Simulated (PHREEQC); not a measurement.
2 g of hydrous ferric oxide (600 m²/g; 0.2 weak and 0.005 strong sites per Fe, Dzombak-Morel constants, diffuse double layer) in 1 kg of water with 0.005 mol/kgw of an inert sodium salt and 0.00021 mol NaAsO2, at 25 °C; the pH is set by adding NaOH or the inert anion's acid. The system is closed to oxygen. The system is closed to CO2. No solid was allowed to form.

Computed with PHREEQC (ion-association model, wateq4f.dat).

```tsv
pH	As sorbed (%)	surface charge σ (C/m²)	surface potential ψ (mV)
3	99.4	0.303	208
3.5	99.7	0.249	201
4	99.8	0.189	190
4.5	99.8	0.136	174
5	99.9	0.093	156
5.5	99.9	0.061	136
6	99.9	0.038	113
6.5	99.9	0.023	88
7	99.9	0.013	62
7.5	99.9	0.006	34
8	99.9	0.001	6
8.5	99.9	-0.004	-22
9	99.8	-0.009	-50
```

The oxide is taken as insoluble; below pH 4 it would dissolve.
